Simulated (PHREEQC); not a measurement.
Consider water at 40 °C with 54 mmol/kgw Na2S, 6.7 mmol/kgw NaOH and 96 mmol/kgw NaAsO2. Closed to the air; pH follows from the charge balance.

Model: ion-association model, wateq4f.dat, run in PHREEQC.

```json
[
 {"quantity": "pH", "before": "12.12", "after": "11.96"},
 {"quantity": "H2AsO3- (mol/kgw)", "before": "0.0872", "after": "0.0901"},
 {"quantity": "HAsO3-2 (mol/kgw)", "before": "0.00108", "after": "0.000725"},
 {"quantity": "H3AsO3 (mol/kgw)", "before": "3.79e-5", "after": "5.89e-5"},
 {"quantity": "AsO3-3 (mol/kgw)", "before": "2.18e-6", "after": "9.14e-7"},
 {"quantity": "SI of Arsenolite (As2O3)", "before": "-7.66", "after": "-7.29"}
]
```

### Question
What was changed between the two runs?
A. Na2S left out
B. Na2S from 0.054 to 0.027 mol/kgw
C. NaOH from 0.0067 to 0.00335 mol/kgw
D. diluted 10-fold with water
E. NaAsO2 from 0.096 to 0.048 mol/kgw

### Answer
B, Na2S from 0.054 to 0.027 mol/kgw

This is a speciation only: nothing precipitates in the calculation. With this much S-2 the pH rests on the database's HS-/S-2 constant; if that pK is higher, the solution is more alkaline. At this temperature some constants are extrapolated from 25 °C, and those without enthalpy data are left unchanged. The database's pK near 12.9 for HS-/S-2 is now thought far too low, so its S-2 is overstated.
